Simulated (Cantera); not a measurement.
**Premixed flame**

A freely propagating, adiabatic, planar premixed flame of 7.75 % C2H6, 19.4 % O2, 72.9 % N2, equivalence ratio 1.4, unburnt at 600 K and 1.60 bar; mixture-averaged transport, grid criteria slope 0.08 and curve 0.16, no radiation.

Model: GRI-Mech 3.0 (53 species, 325 reactions), integrated in Cantera. Burning velocities carry a grid error of a few per cent, more on coarse grids.

```
z (mm)   T (K)  u (m/s)   x C2H6      x O2    x C2H4     x CH4    x N2O     x HO2
-------  -----  -------  -------  --------  --------  --------  -------  --------
-0.700     600    0.948   0.0773     0.193   7.45e-7   2.33e-6    <1e-8   2.52e-7
-0.466     603    0.958   0.0769     0.192   1.30e-5   2.45e-5    <1e-8   3.10e-6
-0.350     616    0.984   0.0762     0.190   9.02e-5  0.000115    <1e-8   1.66e-5
-0.233     700     1.14   0.0727     0.180  0.000879  0.000669    <1e-8  0.000121
-0.117    1120     1.89   0.0478     0.135   0.00690   0.00357    <1e-8  0.000449
-0.0583   1512     2.63   0.0184    0.0888    0.0103   0.00600  2.01e-8  0.000295
0         1866     3.32  0.00121    0.0425   0.00427   0.00437  3.26e-8   8.65e-5
0.0583    2052     3.67  9.73e-6    0.0159  0.000364   0.00113  3.45e-8   1.30e-5
0.117     2119     3.78  1.25e-7   0.00566   1.55e-5  0.000209  3.10e-8   2.87e-6
0.233     2152     3.83    <1e-8   0.00111   4.13e-8   9.56e-6  2.35e-8   6.12e-7
0.466     2172     3.85    <1e-8  0.000424     <1e-8   1.02e-7  1.72e-8   3.02e-7
0.933     2193     3.88    <1e-8  0.000258     <1e-8     <1e-8  1.34e-8   1.88e-7
1.87      2214     3.92    <1e-8  0.000132     <1e-8     <1e-8  1.08e-8   9.39e-8
```
x: mole fraction of selected species; z is measured from the peak of heat release.

| Item | Value |
|---|---|
| laminar burning velocity | 94.5 cm/s |
| thermal thickness | 0.233 mm |
| peak x(C2H4) | 0.0103 |
| peak x(CH4) | 0.00618 |
| peak x(HO2) | 0.000453 |
| grid points | 150 |
